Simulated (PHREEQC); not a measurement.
HCl is added in steps, without added water, to 1 kg of water holding 0.049 mol/kgw HF, 0.16 mol/kgw NaF, 0.00018 mol/kgw (NH4)2SiF6 and 0.00017 mol/kgw H3PO4, at 77 °C. Oxygen is held at 0.21 atm. No CO2 enters from the air. Precipitation was switched off in this run.

Base run: PHREEQC, ion-association model, wateq4f.dat. Each further column changes one thing. The table gives H2PO4- (mol/kgw).

| HCl added (mol) | base | H3PO4 from 0.00017 to 0.000187 mol/kgw | (NH4)2SiF6 replaced by Cu(BF4)2 at the same molality | NaF left out | solids may form |
|---|---|---|---|---|---|
| 0 | 0.000167 | 0.000184 | 0.000167 | 9.31e-5 | 0.000167 |
| 0.02625 | 0.000165 | 0.000181 | 0.000165 | 2.88e-5 | 0.000165 |
| 0.04594 | 0.000162 | 0.000178 | 0.000162 | 1.91e-5 | 0.000162 |
| 0.07219 | 0.000155 | 0.000171 | 0.000155 | 1.35e-5 | 0.000155 |
| 0.09187 | 0.000147 | 0.000162 | 0.000147 | 1.12e-5 | 0.000147 |
| 0.1181 | 0.000129 | 0.000141 | 0.000129 | 9.19e-6 | 0.000129 |
| 0.1378 | 0.000104 | 0.000114 | 0.000104 | 8.14e-6 | 0.000104 |
| 0.1641 | 5.72e-5 | 6.29e-5 | 5.72e-5 | 7.10e-6 | 5.72e-5 |
| 0.1837 | 3.43e-5 | 3.77e-5 | 3.42e-5 | 6.49e-6 | 3.43e-5 |
| 0.21 | 2.11e-5 | 2.32e-5 | 2.11e-5 | 5.85e-6 | 2.11e-5 |

wateq4f.dat counts part of the HF as a dimer, H2F2, which phreeqc.dat doesn't know; its constant is uncertain. H3PO4, which wateq4f.dat lacks, is added to it with the constant of phreeqc.dat. Constants without temperature data keep their 25 °C values here. SiF6-2 is the database's only silicon fluoride. Real BF4- forms and hydrolyses slowly; the run takes it at equilibrium. The database has no phosphate complexes of Cu. Solids allowed in the column 'solids may form': SiO2(a), Halite.
